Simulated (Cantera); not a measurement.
An adiabatic, constant-volume homogeneous reactor starts with 3.59 % CH4, 0.574 % H2, 20.2 % O2, 75.7 % N2, equivalence ratio 0.37, at 1575 K and 4.93 atm.

Computed with Cantera and GRI-Mech 3.0 (53 species, 325 reactions).

x: mole fraction; the columns are a selection and need not sum to one.

```json
[
 {"t (s)": "9.00e-6", "T (K)": "1575", "P (bar)": "5.00", "x CH4": "0.0358", "x H2": "0.00574", "x O2": "0.202", "x H2O2": "6.12e-8", "x C2H2": "1.43e-12", "x CH2O": "2.80e-6", "x O": "1.80e-7"},
 {"t (s)": "4.18e-5", "T (K)": "1581", "P (bar)": "5.02", "x CH4": "0.0346", "x H2": "0.00565", "x O2": "0.201", "x H2O2": "…", "x C2H2": "…", "x CH2O": "…", "x O": "…"},
 {"t (s)": "0.000194", "T (K)": "2516", "P (bar)": "7.99", "x CH4": "<1e-12", "x H2": "0.000474", "x O2": "0.125", "x H2O2": "5.35e-7", "x C2H2": "<1e-12", "x CH2O": "2.11e-12", "x O": "0.00197"},
 {"t (s)": "0.000900", "T (K)": "2510", "P (bar)": "7.97", "x CH4": "<1e-12", "x H2": "0.000465", "x O2": "0.124", "x H2O2": "5.25e-7", "x C2H2": "<1e-12", "x CH2O": "2.01e-12", "x O": "0.00191"},
 {"t (s)": "0.00418", "T (K)": "2493", "P (bar)": "7.92", "x CH4": "<1e-12", "x H2": "0.000437", "x O2": "0.120", "x H2O2": "4.99e-7", "x C2H2": "<1e-12", "x CH2O": "1.75e-12", "x O": "0.00173"},
 {"t (s)": "0.0194", "T (K)": "2479", "P (bar)": "7.87", "x CH4": "<1e-12", "x H2": "0.000416", "x O2": "0.117", "x H2O2": "4.79e-7", "x C2H2": "<1e-12", "x CH2O": "1.57e-12", "x O": "0.00160"},
 {"t (s)": "0.0900", "T (K)": "2479", "P (bar)": "7.87", "x CH4": "<1e-12", "x H2": "0.000415", "x O2": "0.117", "x H2O2": "4.78e-7", "x C2H2": "<1e-12", "x CH2O": "1.56e-12", "x O": "0.00160"},
 {"t (s)": "0.418", "T (K)": "2479", "P (bar)": "7.87", "x CH4": "<1e-12", "x H2": "0.000415", "x O2": "0.117", "x H2O2": "4.78e-7", "x C2H2": "<1e-12", "x CH2O": "1.56e-12", "x O": "0.00160"},
 {"t (s)": "1.94", "T (K)": "2479", "P (bar)": "7.87", "x CH4": "<1e-12", "x H2": "0.000415", "x O2": "0.117", "x H2O2": "4.78e-7", "x C2H2": "<1e-12", "x CH2O": "1.56e-12", "x O": "0.00160"},
 {"t (s)": "9.00", "T (K)": "2479", "P (bar)": "7.87", "x CH4": "<1e-12", "x H2": "0.000415", "x O2": "0.117", "x H2O2": "4.78e-7", "x C2H2": "<1e-12", "x CH2O": "1.56e-12", "x O": "0.00160"}
]
```

Task: Fill in the missing entries.

Result: 
- 4.18e-5, x H2O2: 8.47e-7
- 4.18e-5, x C2H2: 6.04e-8
- 4.18e-5, x CH2O: 0.000353
- 4.18e-5, x O: 5.47e-6
